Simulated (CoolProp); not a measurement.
1-butene at 513.34 K and 1.36 MPa is throttled through a valve to 0.173 MPa with no heat exchange. Each further row changes one setting.

Model: reference Helmholtz-energy equation of state, Lemmon 2005, in CoolProp. It is a short technical equation, of lower accuracy than the large ones.

```csv
case,temperature change (K),final density (kg/m³)
as stated,-6.1,2.32
outlet pressure 0.0519 MPa,-6.7,0.693
outlet pressure 0.225 MPa,-5.9,3.02
```
